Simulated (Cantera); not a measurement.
## Adiabatic ignition

An adiabatic, constant-pressure homogeneous reactor starts with CH4 : CO : O2 : N2 = 1 : 1.3 : 4.49 : 16.9 (molar parts), at 1325 K and 3.40 bar.

Computed with Cantera and GRI-Mech 3.0 (53 species, 325 reactions).

```csv
t (s),T (K),x CH4,x CO,x O2,x NO,x CH2,x H2O2,x CH2CO
8.00e-6,1325,0.0422,0.0549,0.190,<1e-12,<1e-12,7.29e-10,1.05e-12
2.58e-5,1325,0.0422,0.0549,0.190,<1e-12,<1e-12,4.35e-9,1.29e-11
8.31e-5,1325,0.0422,0.0549,0.190,<1e-12,<1e-12,1.23e-8,1.73e-10
0.000268,1325,0.0422,0.0549,0.189,<1e-12,1.34e-11,2.96e-8,2.81e-9
0.000863,1328,0.0418,0.0548,0.189,<1e-12,6.73e-11,1.36e-7,5.97e-8
0.00278,2503,<1e-12,0.00669,0.0798,0.000752,<1e-12,3.00e-7,<1e-12
0.00896,2492,<1e-12,0.00645,0.0763,0.00788,<1e-12,2.87e-7,<1e-12
0.0289,2484,<1e-12,0.00630,0.0740,0.0125,<1e-12,2.79e-7,<1e-12
0.0931,2484,<1e-12,0.00629,0.0739,0.0127,<1e-12,2.78e-7,<1e-12
0.300,2484,<1e-12,0.00629,0.0739,0.0127,<1e-12,2.78e-7,<1e-12
```
x: mole fraction; the columns are a selection and need not sum to one.

- time of steepest temperature rise = 2.37 ms
- temperature at 0.300 s = 2484 K
- equilibrium temperature = 2484 K
- x(CH4) at 0.300 s = <1e-12 (gas-phase equilibrium <1e-12)
- x(CO) at 0.300 s = 0.00629 (gas-phase equilibrium 0.00629)
- x(O2) at 0.300 s = 0.0739 (gas-phase equilibrium 0.0739)
